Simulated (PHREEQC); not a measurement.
Part of a PHREEQC output (ion-association model, phreeqc.dat) (species under 1e-09 mol/kgw left out):

```
Initial solution 1.

-----------------------------Solution composition------------------------------

	Elements           Molality       Moles

	P                 1.800e-02   1.800e-02

----------------------------Description of solution----------------------------

                                       pH  =   2.098      Charge balance
                                       pe  =   4.000
    Specific Conductance (µS/cm,  25°C)  = 3105
                        Density (g/cm³)  =   0.99807
                               Volume (L)  =   1.00370
                        Activity of water  =   1.000
                 Ionic strength (mol/kgw)  =   8.703e-03
                       Mass of water (kg)  =   1.000e+00
                 Total alkalinity (eq/kg)  =  -1.800e-02
                       Temperature (°C)  =  25.00
                  Electrical balance (eq)  =   2.611e-16
 Percent error, 100*(Cat-|An|)/(Cat+|An|)  =   0.00
                               Iterations  =   9
                                  Total H  = 1.110664e+02
                                  Total O  = 5.557822e+01

----------------------------Distribution of species----------------------------

                                               Log       Log       Log    mole V
   Species          Molality    Activity  Molality  Activity     Gamma  cm³/mol

   H+              8.703e-03   7.987e-03    -2.060    -2.098    -0.037      0.00
   H2O             5.551e+01   9.995e-01     1.744    -0.000     0.000     18.07
P             1.800e-02
   H3PO4           9.297e-03   9.316e-03    -2.032    -2.031     0.001     47.41
   H2PO4-          8.703e-03   7.922e-03    -2.060    -2.101    -0.041     33.27
   HPO4-2          9.005e-08   6.158e-08    -7.046    -7.211    -0.165      6.94

------------------------------Saturation indices-------------------------------

  Phase               SI** log IAP   log K(298 K,   1 atm)

  H2(g)           -12.24    -15.35   -3.10  H2
  H2O(g)           -1.50     -0.00    1.50  H2O
  O2(g)           -58.80    -61.69   -2.89  O2

**For a gas, SI = log10(fugacity). Fugacity = pressure * phi / 1 atm.
  For ideal gases, phi = 1.
```

What share of the P does its main species hold, and what mean charge does dissolved P carry?

H3PO4 holds 52 % of the P; over all its species the charge per P is -0.48.

Precipitation was switched off in this run. Rows of some solids may be left out of the saturation table. The pe isn't typed and stays at its default of 4, so the indices of metals, sulfur and redox gases mean little.
